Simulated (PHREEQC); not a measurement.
Hard or scaling water: speciation

Consider water at 53 °C with 0.087 mol/kgw MgCl2, 0.0013 mol/kgw Na2SO4 and 0.0072 mol/kgw MgSO4. Closed to the air; pH follows from the charge balance.

Model: ion-association model, wateq4f.dat, run in PHREEQC.

Each row changes one thing in this solution. No solid was allowed to form.

```tsv
case	pH	ionic strength (mol/kgw)	MgSO4 (mol/kgw)	SO4-2 (mol/kgw)	MgOH+ (mol/kgw)	HSO4- (mol/kgw)	SI of Epsomite (MgSO4:7H2O)	SI of Brucite (Mg(OH)2)
as made	6.00	0.269	0.00625	0.00224	1.33e-6	1.49e-7	-2.88	-4.70
temperature from 53 to 90 °C	5.50	0.266	0.00699	0.00151	4.74e-6	8.22e-7	-3.34	-3.90
Na2SO4 replaced by MnSO4 at the same molality	5.99	0.270	0.00622	0.00223	1.29e-6	1.53e-7	-2.89	-4.73
temperature from 53 to 80 °C	5.63	0.266	0.00684	0.00166	3.44e-6	5.22e-7	-3.22	-4.10
Na2SO4 from 0.0013 to 0.00026 mol/kgw	6.00	0.269	0.00551	0.00195	1.33e-6	1.31e-7	-2.94	-4.71
MgSO4 left out	5.99	0.261	0.000956	0.000343	1.26e-6	2.39e-8	-3.70	-4.74
```

At this temperature some constants are extrapolated from 25 °C, and those without enthalpy data are left unchanged.
